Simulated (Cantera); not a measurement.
What does this Cantera script print?

```python
import numpy as np
import cantera as ct

gas = ct.Solution("gri30.yaml")
gas.TPX = 1375, 100000, {'C2H4': 1, 'O2': 9.38, 'N2': 35.2}
reactor = ct.IdealGasReactor(gas, energy="on", clone=False)
net = ct.ReactorNet([reactor])
net.rtol, net.atol = 1e-08, 1e-16
show = ['C2H4', 'O2', 'HO2', 'C2H2', 'C2H6', 'CO']
times = np.geomspace(1e-06, 0.6, 14)

steps = ct.SolutionArray(gas, extra=["t"])
rows = []
print(f"{'t/s':>10s}{'T/K':>9s}{'P/Pa':>11s}" + "".join(f"{s:>11s}" for s in show))
for t in times:
    while net.time < t:
        t_next = net.step()
        steps.append(gas.state, t=t_next)
    rows.append([np.interp(t, steps.t, y) for y in (steps.T, steps.P, *steps(*show).X.T)])
    print(f"{t:10.3e}{rows[-1][0]:9.1f}{rows[-1][1]:11.4g}" + "".join(f"{x:11.3e}" for x in rows[-1][2:]))
rate = np.gradient(steps.T, steps.t)
print("integrator steps:", len(steps.t))
if steps.T.max() > steps.T[0] + 200:
    print(f"time of steepest temperature rise: {steps.t[rate.argmax()]:.4e} s")
gas.TPX = 1375, 100000, {'C2H4': 1, 'O2': 9.38, 'N2': 35.2}
gas.equilibrate("UV")
print(f"equilibrium (UV): T = {gas.T:.1f} K  " + "  ".join(f"{s} {gas[s].X[0]:.3e}" for s in show))
```

Result:

```
       t/s      T/K       P/Pa       C2H4         O2        HO2       C2H2       C2H6         CO
 1.000e-06   1375.0      1e+05  2.194e-02  2.058e-01  9.614e-12  2.078e-08  5.148e-22  9.509e-12
 2.783e-06   1375.0      1e+05  2.194e-02  2.058e-01  6.873e-11  5.782e-08  4.856e-20  6.887e-11
 7.744e-06   1375.0      1e+05  2.194e-02  2.058e-01  7.065e-10  1.609e-07  9.414e-18  7.115e-10
 2.155e-05   1375.0      1e+05  2.194e-02  2.058e-01  2.357e-08  4.492e-07  1.667e-14  2.380e-08
 5.996e-05   1375.7  1.001e+05  2.177e-02  2.056e-01  7.854e-05  6.793e-06  1.953e-07  8.912e-05
 1.669e-04   2116.7  1.562e+05  2.799e-28  1.353e-01  8.586e-06  1.107e-23  5.948e-35  7.930e-03
 4.643e-04   2292.9  1.674e+05  3.889e-31  1.380e-01  4.257e-06  4.734e-25  2.093e-38  2.159e-03
 1.292e-03   2319.5  1.691e+05  5.036e-32  1.383e-01  4.631e-06  1.187e-25  1.870e-39  1.175e-03
 3.596e-03   2318.7  1.691e+05  4.783e-32  1.381e-01  4.617e-06  1.134e-25  1.768e-39  1.159e-03
 1.001e-02   2315.8  1.688e+05  4.439e-32  1.376e-01  4.563e-06  1.053e-25  1.636e-39  1.141e-03
 2.784e-02   2309.1  1.683e+05  3.723e-32  1.363e-01  4.439e-06  8.833e-26  1.364e-39  1.103e-03
 7.748e-02   2298.2  1.675e+05  2.787e-32  1.341e-01  4.244e-06  6.611e-26  1.010e-39  1.042e-03
 2.156e-01   2291.2   1.67e+05  2.301e-32  1.328e-01  4.121e-06  5.458e-26  8.281e-40  1.004e-03
 6.000e-01   2290.5   1.67e+05  2.259e-32  1.327e-01  4.110e-06  5.356e-26  8.122e-40  1.001e-03
integrator steps: 1593
time of steepest temperature rise: 8.7364e-05 s
equilibrium (UV): T = 2290.5 K  C2H4 3.072e-32  O2 1.326e-01  HO2 4.110e-06  C2H2 6.433e-26  C2H6 1.569e-39  CO 1.001e-03
```

Cantera simulation using GRI-Mech 3.0 (53 species, 325 reactions); the numbers are that mechanism's predictions, not measurements. GRI-Mech 3.0 was tuned for natural gas; its chemistry of ethylene as a main component is partial and can be far from experiment.
